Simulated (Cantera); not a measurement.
Standard-state values (1 bar) from the NASA 1993 polynomials, evaluated with Cantera. Values are per mole of reaction as written; species without (g) are pure solids or liquids, kept so even where they would boil at 1 bar. VN, VO: taken at fixed stoichiometry.

2 VN + 5 N2O(g) → V2O5 + 6 N2(g), with ΔH° = -1524.2 kJ and ΔS° = 105.9 J/K at 300 K.

**Question.** How far is the shortcut ΔG° ≈ ΔH°(300 K) − T·ΔS°(300 K) from the full temperature-dependent value at 898, 948, 998, 1048, 1098, 1148, 1198, 1248, 1298 K?

**Answer.** 
```json
[
 {"T (K)": "898", "shortcut (kJ)": "-1619.3", "full (kJ)": "-1627.8", "difference (kJ)": "8.5", "difference in log10 K": "-0.49", "condensed phases": "VN(s), V2O5(s)"},
 {"T (K)": "948", "shortcut (kJ)": "-1624.6", "full (kJ)": "-1634.3", "difference (kJ)": "9.7", "difference in log10 K": "-0.53", "condensed phases": "VN(s), V2O5(l)"},
 {"T (K)": "998", "shortcut (kJ)": "-1629.9", "full (kJ)": "-1643.9", "difference (kJ)": "14.0", "difference in log10 K": "-0.73", "condensed phases": "VN(s), V2O5(l)"},
 {"T (K)": "1048", "shortcut (kJ)": "-1635.2", "full (kJ)": "-1653.5", "difference (kJ)": "18.3", "difference in log10 K": "-0.91", "condensed phases": "VN(s), V2O5(l)"},
 {"T (K)": "1098", "shortcut (kJ)": "-1640.5", "full (kJ)": "-1663.1", "difference (kJ)": "22.7", "difference in log10 K": "-1.08", "condensed phases": "VN(s), V2O5(l)"},
 {"T (K)": "1148", "shortcut (kJ)": "-1645.8", "full (kJ)": "-1672.8", "difference (kJ)": "27.0", "difference in log10 K": "-1.23", "condensed phases": "VN(s), V2O5(l)"},
 {"T (K)": "1198", "shortcut (kJ)": "-1651.1", "full (kJ)": "-1682.4", "difference (kJ)": "31.3", "difference in log10 K": "-1.37", "condensed phases": "VN(s), V2O5(l)"},
 {"T (K)": "1248", "shortcut (kJ)": "-1656.3", "full (kJ)": "-1692.0", "difference (kJ)": "35.7", "difference in log10 K": "-1.49", "condensed phases": "VN(s), V2O5(l)"},
 {"T (K)": "1298", "shortcut (kJ)": "-1661.6", "full (kJ)": "-1701.6", "difference (kJ)": "40.0", "difference in log10 K": "-1.61", "condensed phases": "VN(s), V2O5(l)"}
]
```
The shortcut ignores heat capacities and the phase changes listed.
